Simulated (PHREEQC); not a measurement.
PHREEQC input (ion-association model, wateq4f.dat):

```
SOLUTION_SPECIES
  PO4-3 + 3H+ = H3PO4  # constants of phreeqc.dat
    -log_k 21.721
    -delta_h -10.1 kJ
SOLUTION 1
  temp 25
  units mol/kgw
  pH 7 charge
  K 0.55
  P 0.15
END
```

Output:

```
Initial solution 1.

-----------------------------Solution composition------------------------------

	Elements           Molality       Moles

	K                 5.500e-01   5.500e-01
	P                 1.500e-01   1.500e-01

----------------------------Description of solution----------------------------

                                       pH  =  12.796      Charge balance
                                       pe  =   4.000
                        Activity of water  =   0.986
                 Ionic strength (mol/kgw)  =   9.852e-01
                       Mass of water (kg)  =   1.000e+00
                 Total alkalinity (eq/kg)  =   4.000e-01
                       Temperature (°C)  =  25.00
                  Electrical balance (eq)  =  -3.331e-15
 Percent error, 100*(Cat-|An|)/(Cat+|An|)  =  -0.00
                               Iterations  =  12
                                  Total H  = 1.111254e+02
                                  Total O  = 5.621269e+01

----------------------------Distribution of species----------------------------

                                               Log       Log       Log    mole V
   Species          Molality    Activity  Molality  Activity     Gamma  cm³/mol

   OH-             1.065e-01   6.178e-02    -0.973    -1.209    -0.236     (0)
   H+              2.149e-13   1.598e-13   -12.668   -12.796    -0.129      0.00
   H2O             5.551e+01   9.863e-01     1.744    -0.006     0.000     18.07
H(0)          2.883e-37
   H2              1.441e-37   1.809e-37   -36.841   -36.743     0.099     (0)
K             5.500e-01
   K+              5.491e-01   3.296e-01    -0.260    -0.482    -0.222     (0)
   KHPO4-          9.242e-04   6.059e-04    -3.034    -3.218    -0.183     (0)
O(0)          1.976e-19
   O2              9.882e-20   1.240e-19   -19.005   -18.907     0.099     (0)
P             1.500e-01
   PO4-3           1.435e-01   2.659e-03    -0.843    -2.575    -1.732     (0)
   HPO4-2          5.550e-03   9.427e-04    -2.256    -3.026    -0.770     (0)
   KHPO4-          9.242e-04   6.059e-04    -3.034    -3.218    -0.183     (0)
   H2PO4-          3.702e-09   2.427e-09    -8.432    -8.615    -0.183     (0)
   H3PO4           4.552e-20   5.711e-20   -19.342   -19.243     0.099     (0)

------------------------------Saturation indices-------------------------------

  Phase               SI** log IAP   log K(298 K,   1 atm)

  H2(g)           -33.59    -36.74   -3.15  H2
  H2O(g)           -1.52     -0.01    1.51  H2O
  O2(g)           -16.01    -18.91   -2.89  O2

**For a gas, SI = log10(fugacity). Fugacity = pressure * phi / 1 atm.
  For ideal gases, phi = 1.
```

This is a speciation only: nothing precipitates in the calculation. Caution: at this ionic strength the ion-association model is outside its range; a Pitzer model would be the better tool where its parameters exist. H3PO4, which wateq4f.dat lacks, is added to it with the constant of phreeqc.dat. Rows of some solids may be left out of the saturation table. The pe isn't typed and stays at its default of 4, so the indices of metals, sulfur and redox gases mean little.
